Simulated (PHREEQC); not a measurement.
PHREEQC input (ion-association model, wateq4f.dat):

```
SOLUTION 1
  temp 25
  units mmol/kgw
  pH 7 charge
  Se(6) 0.53
  Na 1.06
  N(-3) 0.235
END
```

Output (species under 1e-12 mol/kgw left out):

```
Initial solution 1.

-----------------------------Solution composition------------------------------

	Elements           Molality       Moles

	N(-3)             2.350e-04   2.350e-04
	Na                1.060e-03   1.060e-03
	Se(6)             5.300e-04   5.300e-04

----------------------------Description of solution----------------------------

                                       pH  =   9.745      Charge balance
                                       pe  =   4.000
                        Activity of water  =   1.000
                 Ionic strength (mol/kgw)  =   1.648e-03
                       Mass of water (kg)  =   1.000e+00
                 Total alkalinity (eq/kg)  =   2.350e-04
                       Temperature (°C)  =  25.00
                  Electrical balance (eq)  =   5.042e-15
 Percent error, 100*(Cat-|An|)/(Cat+|An|)  =   0.00
                               Iterations  =   6
                                  Total H  = 1.110133e+02
                                  Total O  = 5.550839e+01

----------------------------Distribution of species----------------------------

                                               Log       Log       Log    mole V
   Species          Molality    Activity  Molality  Activity     Gamma  cm³/mol

   OH-             5.830e-05   5.570e-05    -4.234    -4.254    -0.020     (0)
   H+              1.875e-10   1.797e-10    -9.727    -9.745    -0.018      0.00
   H2O             5.551e+01   1.000e+00     1.744    -0.000     0.000     18.07
N(-3)         2.350e-04
   NH3             1.767e-04   1.767e-04    -3.753    -3.753     0.000     (0)
   NH4+            5.830e-05   5.572e-05    -4.234    -4.254    -0.020     (0)
Na            1.060e-03
   Na+             1.060e-03   1.013e-03    -2.975    -2.994    -0.020     (0)
Se(6)         5.300e-04
   SeO4-2          5.300e-04   4.423e-04    -3.276    -3.354    -0.079     (0)
   HSeO4-          3.801e-12   3.633e-12   -11.420   -11.440    -0.020     (0)

------------------------------Saturation indices-------------------------------

  Phase               SI** log IAP   log K(298 K,   1 atm)

  H2(g)           -27.49    -30.64   -3.15  H2
  H2O(g)           -1.51     -0.00    1.51  H2O
  NH3(g)           -5.52     -3.75    1.77  NH3
  O2(g)           -28.21    -31.10   -2.89  O2

**For a gas, SI = log10(fugacity). Fugacity = pressure * phi / 1 atm.
  For ideal gases, phi = 1.
```

This is a speciation only: nothing precipitates in the calculation. Rows of some solids may be left out of the saturation table. The pe isn't typed and stays at its default of 4, so the indices of metals, sulfur and redox gases mean little.
